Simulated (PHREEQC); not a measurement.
Predominance of Ag at 25 °C: total Ag 0.0001 mol/kgw, in an inert sodium salt; pH is set by adding NaOH or an inert acid, and the ionic strength runs from 0.0014 to 0.14 mol/kgw over the map. No CO2 enters from the air. The second axis is pe, inside the stability field of water, with full redox equilibrium. Solids allowed: Ag2O, AgMetal. Others were left out.  Each point names the form that holds most of the Ag.

All values are PHREEQC results (ion-association model, wateq4f.dat), not measurements.

Problem. Which form predominates at each of these points? (1) pH 12, pe 2 (Eh 0.12 V); (2) pH 1, pe 13 (Eh 0.77 V); (3) pH 4, pe 8 (Eh 0.47 V); (4) pH 2, pe 11 (Eh 0.65 V).

Solution. (1) AgMetal (solid); (2) Ag+; (3) AgMetal (solid); (4) Ag+.

Phases and species missing from the database can't appear, and slow reactions may keep a real system off this map.
